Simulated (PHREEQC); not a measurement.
PHREEQC input (Pitzer model, pitzer.dat):

```
SOLUTION 1
  temp 25
  units mol/kgw
  pH 7 charge
  S(6) 1.3
  Cl 1.5
  Na 1.5
END
```

Output:

```
Initial solution 1.

-----------------------------Solution composition------------------------------

	Elements           Molality       Moles

	Cl                1.500e+00   1.500e+00
	Na                1.500e+00   1.500e+00
	S(6)              1.300e+00   1.300e+00

----------------------------Description of solution----------------------------

                                       pH  =  -0.536      Charge balance
                                       pe  =   4.000
    Specific Conductance (µS/cm,  25°C)  = 355448
                        Density (g/cm³)  =   1.12239
                               Volume (L)  =   1.08266
                        Activity of water  =   0.886
                 Ionic strength (mol/kgw)  =   3.320e+00
                       Mass of water (kg)  =   1.000e+00
                 Total alkalinity (eq/kg)  =  -2.600e+00
                       Temperature (°C)  =  25.00
                  Electrical balance (eq)  =   2.648e-11
 Percent error, 100*(Cat-|An|)/(Cat+|An|)  =   0.00
                               Iterations  =  24
                         Gamma iterations  =   6
                      Osmotic coefficient  =   1.14995
                         Density of water  =   0.99704
                                  Total H  = 1.136124e+02
                                  Total O  = 6.070622e+01

----------------------------Distribution of species----------------------------

                                                    MacInnes  MacInnes
                                MacInnes       Log       Log       Log    mole V
   Species          Molality    Activity  Molality  Activity     Gamma  cm³/mol

   H+              1.560e+00   3.436e+00     0.193     0.536     0.343      0.00
   OH-             1.038e-14   2.609e-15   -13.984   -14.583    -0.600      1.20
   H2O             5.551e+01   8.857e-01     1.744    -0.053     0.000     18.07
Cl            1.500e+00
   Cl-             1.500e+00   8.571e-01     0.176    -0.067    -0.243     19.62
Na            1.500e+00
   Na+             1.500e+00   1.680e+00     0.176     0.225     0.049      0.58
S(6)          1.300e+00
   HSO4-           1.040e+00   6.603e-01     0.017    -0.180    -0.197     41.68
   SO4-2           2.601e-01   2.017e-03    -0.585    -2.695    -2.110     23.28

------------------------------Saturation indices-------------------------------

  Phase               SI** log IAP   log K(298 K,   1 atm)

  H2O(g)           -1.56     -0.05    1.50  H2O
  Halite           -1.42      0.16    1.58  NaCl
  Mirabilite       -1.53     -2.77   -1.24  Na2SO4:10H2O
  Thenardite       -1.94     -2.24   -0.30  Na2SO4

**For a gas, SI = log10(fugacity). Fugacity = pressure * phi / 1 atm.
  For ideal gases, phi = 1.
```

No solid was allowed to form. In brines, pH and single-ion activities rest on the MacInnes convention. Rows of some solids may be left out of the saturation table. The pe isn't typed and stays at its default of 4, so the indices of metals, sulfur and redox gases mean little.
